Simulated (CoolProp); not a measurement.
A single-stage vapour-compression cycle with the fluid: evaporating at 207.15 K (dew point), condensing at 263.15 K (bubble point), superheat 0 K, subcooling 2 K, compressor efficiency 0.7, no pressure losses. The same conditions are run with several fluids, on thermodynamics alone (safety and materials aside).

Model: reference Helmholtz-energy equation of state of each fluid (R125: Lemmon 2005; C3F8 (R218): Lemmon 2006; hydrogen chloride: Thol 2018; CHF3 (R23): Penoncello 2003; ammonia: Gao 2020; R22: Kamei 1995), in CoolProp.

Question: Rank R125, C3F8 (R218), hydrogen chloride, CHF3 (R23), ammonia, R22 by cooling COP, highest first.

Answer: R22 (2.09), R125 (1.98), ammonia (1.95), hydrogen chloride (1.91), CHF3 (R23) (1.87), C3F8 (R218) (1.78)

```
fluid              pressure ratio  discharge temperature (K)  refrigerating effect (kJ/kg)  volumetric capacity (kJ/m³)
-----------------  --------------  -------------------------  ----------------------------  ---------------------------
R125                         12.6                      293.7                           112                          306
C3F8 (R218)                  13.7                      264.8                          62.6                          150
hydrogen chloride            7.40                      424.1                           327                         1960
CHF3 (R23)                   8.00                      334.3                           150                         1550
ammonia                      20.0                      493.1                          1220                          177
R22                          13.5                      355.0                           190                          254
```
